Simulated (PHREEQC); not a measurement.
PHREEQC input (Pitzer model, pitzer.dat):

```
SOLUTION 1
  temp 25
  units mmol/kgw
  pH 3.37
  Na 105
  K 3.22
  Ca 3.92
  Mg 11.6
  Cl 46.1
  S(6) 75.7
END
```

Output (species under 1e-08 mol/kgw left out):

```
Initial solution 1.

-----------------------------Solution composition------------------------------

	Elements           Molality       Moles

	Ca                3.920e-03   3.920e-03
	Cl                4.610e-02   4.610e-02
	K                 3.220e-03   3.220e-03
	Mg                1.160e-02   1.160e-02
	Na                1.050e-01   1.050e-01
	S(6)              7.570e-02   7.570e-02

----------------------------Description of solution----------------------------

                                       pH  =   3.370
                                       pe  =   4.000
    Specific Conductance (µS/cm,  25°C)  = 15241
                        Density (g/cm³)  =   1.00711
                               Volume (L)  =   1.00474
                        Activity of water  =   0.997
                 Ionic strength (mol/kgw)  =   2.586e-01
                       Mass of water (kg)  =   1.000e+00
                 Total alkalinity (eq/kg)  =  -1.535e-03
                       Temperature (°C)  =  25.00
                  Electrical balance (eq)  =  -5.670e-02
 Percent error, 100*(Cat-|An|)/(Cat+|An|)  = -16.85
                               Iterations  =   9
                         Gamma iterations  =   3
                      Osmotic coefficient  =   0.78963
                         Density of water  =   0.99704
                                  Total H  = 1.110140e+02
                                  Total O  = 5.580902e+01

----------------------------Distribution of species----------------------------

                                                    MacInnes  MacInnes
                                MacInnes       Log       Log       Log    mole V
   Species          Molality    Activity  Molality  Activity     Gamma  cm³/mol

   H+              6.467e-04   4.266e-04    -3.189    -3.370    -0.181      0.00
   H2O             5.551e+01   9.965e-01     1.744    -0.002     0.000     18.07
Ca            3.920e-03
   Ca+2            3.920e-03   6.213e-04    -2.407    -3.207    -0.800    -17.12
Cl            4.610e-02
   Cl-             4.610e-02   3.216e-02    -1.336    -1.493    -0.156     18.51
K             3.220e-03
   K+              3.220e-03   2.187e-03    -2.492    -2.660    -0.168      9.39
Mg            1.160e-02
   Mg+2            1.160e-02   2.321e-03    -1.936    -2.634    -0.699    -20.83
Na            1.050e-01
   Na+             1.050e-01   7.317e-02    -0.979    -1.136    -0.157     -0.86
S(6)          7.570e-02
   SO4-2           7.481e-02   1.538e-02    -1.126    -1.813    -0.687     16.80
   HSO4-           8.883e-04   6.252e-04    -3.051    -3.204    -0.153     40.70

------------------------------Saturation indices-------------------------------

  Phase               SI** log IAP   log K(298 K,   1 atm)

  Arcanite         -5.25     -7.13   -1.88  K2SO4
  Bischofite      -10.22     -5.63    4.59  MgCl2:6H2O
  Brucite         -13.01    -23.89  -10.88  Mg(OH)2
  Carnallite      -14.21     -9.78    4.42  KMgCl3:6H2O
  Epsomite         -2.61     -4.46   -1.85  MgSO4:7H2O
  Glaserite        -8.94    -12.74   -3.80  NaK3(SO4)2
  Glauberite       -3.75     -9.10   -5.35  Na2Ca(SO4)2
  Goergeyite       -2.86    -32.23  -29.37  K2Ca5(SO4)6H2O
  Gypsum           -0.42     -5.02   -4.60  CaSO4:2H2O
  H2O(g)           -1.50     -0.00    1.50  H2O
  Halite           -4.21     -2.63    1.58  NaCl
  Hexahydrite      -2.89     -4.46   -1.57  MgSO4:6H2O
  Kainite          -8.41     -8.60   -0.19  KMgClSO4:3H2O
  Kieserite        -4.18     -4.45   -0.27  MgSO4:H2O
  Leonhardite      -3.57     -4.45   -0.89  MgSO4:4H2O
  Leonite          -7.61    -11.59   -3.98  K2Mg(SO4)2:4H2O
  MgCl2_2H2O      -20.18     -5.62   14.56  MgCl2:2H2O
  MgCl2_4H2O      -12.60     -5.63    6.98  MgCl2:4H2O
  Mirabilite       -2.86     -4.10   -1.24  Na2SO4:10H2O
  Misenite        -43.39    -54.19  -10.81  K8H6(SO4)7
  Pentahydrite     -3.17     -4.45   -1.28  MgSO4:5H2O
  Polyhalite       -7.88    -21.62  -13.74  K2MgCa2(SO4)4:2H2O
  Portlandite     -19.27    -24.46   -5.19  Ca(OH)2
  Schoenite        -7.26    -11.59   -4.33  K2Mg(SO4)2:6H2O
  Sylvite          -5.05     -4.15    0.90  KCl
  Syngenite        -5.72    -12.15   -6.43  K2Ca(SO4)2:H2O
  Thenardite       -3.78     -4.08   -0.30  Na2SO4

**For a gas, SI = log10(fugacity). Fugacity = pressure * phi / 1 atm.
  For ideal gases, phi = 1.
```

Precipitation was switched off in this run. Rows of some solids may be left out of the saturation table. The pe isn't typed and stays at its default of 4, so the indices of metals, sulfur and redox gases mean little.
